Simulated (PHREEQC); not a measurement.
Model water analysis in mg/L, 25 °C, pH 6.85, pe -1.1: Na 0.257; K 0.132; Ca 0.443; Mg 0.18; Cl 0.103; S(6) as SO4 1.75; Alkalinity as HCO3 0.809; B 0.00352; Zn 0.00828; F 0.0258.

Valence states are taken as typed.

All values are PHREEQC results (ion-association model, wateq4f.dat), not measurements.

Task: Give the saturation index SI = log(IAP/K) of Gypsum (CaSO4:2H2O), Zincite(c) (ZnO), ZnCO3:H2O (ZnCO3:H2O), before anything precipitates. Which could form?

Result: Gypsum -5.16; Zincite(c) -4.36; ZnCO3:H2O -5.02. All of them are undersaturated. (pH 6.85.)

Real BF4- forms and hydrolyses slowly; the run takes it at equilibrium.
